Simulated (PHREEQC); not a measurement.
Consider water at 25 °C with 3.8 mol/kgw HCl and 0.27 mol/kgw Na2SO4. Closed to the air; pH follows from the charge balance.

Equilibrium calculation in PHREEQC: Pitzer model, pitzer.dat.

Task: Give the saturation index SI = log(IAP/K) of Thenardite (Na2SO4), Mirabilite (Na2SO4:10H2O), Halite (NaCl), before anything precipitates. Which could form?

Result: Thenardite -3.36; Mirabilite -3.37; Halite -1.09. All of them are undersaturated. (pH -1.28.)

In brines, pH and single-ion activities rest on the MacInnes convention.
